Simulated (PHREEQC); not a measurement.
Make-up at 25 °C: 0.72 mol/kgw KCl, 0.059 mol/kgw K2CO3 and 0.00013 mol/kgw K3PO4. Closed to the air; pH follows from the charge balance.

All values are PHREEQC results (ion-association model, phreeqc.dat), not measurements.

No solid was allowed to form.

Question: Estimate the pH.

Answer: pH 11.16.

Question: In which forms is C present?

Answer: CO3-2 96 %, HCO3- 4.0 % of the C.

The ionic strength is past about 0.7 mol/kgw, beyond the range of this activity model, so the values are rough.
